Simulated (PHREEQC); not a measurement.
PHREEQC input (ion-association model, wateq4f.dat):

```
SOLUTION 1
  temp 25
  units mg/kgw
  pH 3.21
  pe 8.7
  Na 1590
  K 6.9
  Ca 11.8
  Mg 281
  Cl 81.3 charge
  S(6) 4320 as SO4
  Br 1.9
  Li 0.435
  Zn 3.37
  Cu(2) 58.5
END
```

Output (species under 1e-12 mol/kgw left out):

```
Initial solution 1.

-----------------------------Solution composition------------------------------

	Elements           Molality       Moles

	Br                2.378e-05   2.378e-05
	Ca                2.944e-04   2.944e-04
	Cl                6.768e-03   6.768e-03  Charge balance
	Cu(2)             9.206e-04   9.206e-04
	K                 1.765e-04   1.765e-04
	Li                6.269e-05   6.269e-05
	Mg                1.156e-02   1.156e-02
	Na                6.916e-02   6.916e-02
	S(6)              4.497e-02   4.497e-02
	Zn                5.155e-05   5.155e-05

----------------------------Description of solution----------------------------

                                       pH  =   3.210
                                       pe  =   8.700
                        Activity of water  =   0.998
                 Ionic strength (mol/kgw)  =   1.188e-01
                       Mass of water (kg)  =   1.000e+00
                 Total alkalinity (eq/kg)  =  -1.682e-03
                       Temperature (°C)  =  25.00
                  Electrical balance (eq)  =  -1.985e-10
 Percent error, 100*(Cat-|An|)/(Cat+|An|)  =  -0.00
                               Iterations  =   7
                                  Total H  = 1.110141e+02
                                  Total O  = 5.568610e+01

----------------------------Distribution of species----------------------------

                                               Log       Log       Log    mole V
   Species          Molality    Activity  Molality  Activity     Gamma  cm³/mol

   H+              7.535e-04   6.166e-04    -3.123    -3.210    -0.087      0.00
   OH-             2.165e-11   1.620e-11   -10.665   -10.790    -0.126     (0)
   H2O             5.551e+01   9.979e-01     1.744    -0.001     0.000     18.07
Br            2.378e-05
   Br-             2.378e-05   1.835e-05    -4.624    -4.736    -0.113     (0)
   ZnBr+           5.292e-11   4.083e-11   -10.276   -10.389    -0.113     (0)
Ca            2.944e-04
   Ca+2            1.584e-04   5.892e-05    -3.800    -4.230    -0.429     (0)
   CaSO4           1.354e-04   1.391e-04    -3.868    -3.857     0.012     (0)
   CaHSO4+         6.513e-07   5.026e-07    -6.186    -6.299    -0.113     (0)
Cl            6.768e-03
   Cl-             6.764e-03   5.082e-03    -2.170    -2.294    -0.124     (0)
   CuCl+           3.333e-06   2.523e-06    -5.477    -5.598    -0.121     (0)
   ZnCl+           1.529e-07   1.157e-07    -6.816    -6.937    -0.121     (0)
   CuCl2           6.699e-09   6.885e-09    -8.174    -8.162     0.012     (0)
   ZnCl2           5.993e-10   6.160e-10    -9.222    -9.210     0.012     (0)
   ZnCl3-          4.641e-12   3.513e-12   -11.333   -11.454    -0.121     (0)
   ZnOHCl          2.242e-12   2.304e-12   -11.649   -11.637     0.012     (0)
Cu(2)         9.206e-04
   Cu+2            4.837e-04   1.844e-04    -3.315    -3.734    -0.419     (0)
   CuSO4           4.336e-04   4.456e-04    -3.363    -3.351     0.012     (0)
   CuCl+           3.333e-06   2.523e-06    -5.477    -5.598    -0.121     (0)
   CuCl2           6.699e-09   6.885e-09    -8.174    -8.162     0.012     (0)
   CuOH+           3.943e-09   2.984e-09    -8.404    -8.525    -0.121     (0)
   Cu2(OH)2+2      1.099e-11   3.897e-12   -10.959   -11.409    -0.450     (0)
   Cu(OH)2         9.819e-12   1.009e-11   -11.008   -10.996     0.012     (0)
K             1.765e-04
   K+              1.633e-04   1.227e-04    -3.787    -3.911    -0.124     (0)
   KSO4-           1.312e-05   1.021e-05    -4.882    -4.991    -0.109     (0)
Li            6.269e-05
   Li+             5.956e-05   4.680e-05    -4.225    -4.330    -0.105     (0)
   LiSO4-          3.131e-06   2.418e-06    -5.504    -5.617    -0.112     (0)
Mg            1.156e-02
   MgSO4           5.923e-03   6.088e-03    -2.227    -2.216     0.012     (0)
   Mg+2            5.635e-03   2.194e-03    -2.249    -2.659    -0.410     (0)
   MgOH+           1.628e-11   1.289e-11   -10.788   -10.890    -0.101     (0)
Na            6.916e-02
   Na+             6.531e-02   5.046e-02    -1.185    -1.297    -0.112     (0)
   NaSO4-          3.848e-03   2.993e-03    -2.415    -2.524    -0.109     (0)
S(6)          4.497e-02
   SO4-2           3.365e-02   1.184e-02    -1.473    -1.927    -0.454     (0)
   MgSO4           5.923e-03   6.088e-03    -2.227    -2.216     0.012     (0)
   NaSO4-          3.848e-03   2.993e-03    -2.415    -2.524    -0.109     (0)
   HSO4-           9.277e-04   7.095e-04    -3.033    -3.149    -0.116     (0)
   CuSO4           4.336e-04   4.456e-04    -3.363    -3.351     0.012     (0)
   CaSO4           1.354e-04   1.391e-04    -3.868    -3.857     0.012     (0)
   ZnSO4           2.284e-05   2.347e-05    -4.641    -4.629     0.012     (0)
   KSO4-           1.312e-05   1.021e-05    -4.882    -4.991    -0.109     (0)
   Zn(SO4)2-2      6.368e-06   2.258e-06    -5.196    -5.646    -0.450     (0)
   LiSO4-          3.131e-06   2.418e-06    -5.504    -5.617    -0.112     (0)
   CaHSO4+         6.513e-07   5.026e-07    -6.186    -6.299    -0.113     (0)
Zn            5.155e-05
   ZnSO4           2.284e-05   2.347e-05    -4.641    -4.629     0.012     (0)
   Zn+2            2.219e-05   8.461e-06    -4.654    -5.073    -0.419     (0)
   Zn(SO4)2-2      6.368e-06   2.258e-06    -5.196    -5.646    -0.450     (0)
   ZnCl+           1.529e-07   1.157e-07    -6.816    -6.937    -0.121     (0)
   ZnCl2           5.993e-10   6.160e-10    -9.222    -9.210     0.012     (0)
   ZnBr+           5.292e-11   4.083e-11   -10.276   -10.389    -0.113     (0)
   ZnOH+           1.946e-11   1.501e-11   -10.711   -10.824    -0.113     (0)
   ZnCl3-          4.641e-12   3.513e-12   -11.333   -11.454    -0.121     (0)
   ZnOHCl          2.242e-12   2.304e-12   -11.649   -11.637     0.012     (0)

------------------------------Saturation indices-------------------------------

  Phase               SI** log IAP   log K(298 K,   1 atm)

  Antlerite        -8.58     -0.29    8.29  Cu3(OH)4SO4
  Atacamite        -7.48     -0.14    7.34  Cu2(OH)3Cl
  Bianchite        -5.24     -7.00   -1.76  ZnSO4:6H2O
  Brochantite     -12.95      2.39   15.34  Cu4(OH)6SO4
  Brucite         -13.08      3.76   16.84  Mg(OH)2
  Chalcanthite     -3.03     -5.67   -2.64  CuSO4:5H2O
  Cu(OH)2          -5.96      2.68    8.64  Cu(OH)2
  CuOCuSO4        -14.51     -2.98   11.53  CuO:CuSO4
  CuSO4            -8.67     -5.66    3.01  CuSO4
  Epsomite         -2.45     -4.59   -2.14  MgSO4:7H2O
  Goslarite        -5.05     -7.01   -1.96  ZnSO4:7H2O
  Gypsum           -1.58     -6.16   -4.58  CaSO4:2H2O
  H2(g)           -23.82    -26.97   -3.15  H2
  H2O(g)           -1.51     -0.00    1.51  H2O
  Halite           -5.17     -3.59    1.58  NaCl
  Langite         -14.40      2.39   16.79  Cu4(OH)6SO4:H2O
  Melanothallite  -12.05     -8.32    3.73  CuCl2
  Mirabilite       -3.42     -4.53   -1.11  Na2SO4:10H2O
  O2(g)           -35.55    -38.44   -2.89  O2
  Portlandite     -20.61      2.19   22.80  Ca(OH)2
  Tenorite         -4.94      2.68    7.62  CuO
  Thenardite       -4.34     -4.52   -0.18  Na2SO4
  Zincite(c)       -9.79      1.35   11.14  ZnO
  Zincosite       -10.01     -7.00    3.01  ZnSO4
  Zn(OH)2-a       -11.10      1.35   12.45  Zn(OH)2
  Zn(OH)2-b       -10.40      1.35   11.75  Zn(OH)2
  Zn(OH)2-c       -10.85      1.35   12.20  Zn(OH)2
  Zn(OH)2-e       -10.15      1.35   11.50  Zn(OH)2
  Zn(OH)2-g       -10.36      1.35   11.71  Zn(OH)2
  Zn2(OH)2SO4     -13.15     -5.65    7.50  Zn2(OH)2SO4
  Zn2(OH)3Cl      -18.01     -2.81   15.20  Zn2(OH)3Cl
  Zn3O(SO4)2      -31.67    -12.65   19.02  ZnO:2ZnSO4
  Zn4(OH)6SO4     -31.36     -2.96   28.40  Zn4(OH)6SO4
  Zn5(OH)8Cl2     -42.78     -4.28   38.50  Zn5(OH)8Cl2
  ZnBr2:2H2O      -19.76    -14.55    5.21  ZnBr2:2H2O
  ZnCl2           -16.69     -9.66    7.03  ZnCl2
  ZnMetal         -48.23    -22.47   25.76  Zn
  ZnO(a)           -9.96      1.35   11.31  ZnO
  ZnSO4:H2O        -6.43     -7.00   -0.57  ZnSO4:H2O

**For a gas, SI = log10(fugacity). Fugacity = pressure * phi / 1 atm.
  For ideal gases, phi = 1.
```

No solid was allowed to form. Species that the database lacks are ignored. Rows of some solids may be left out of the saturation table.
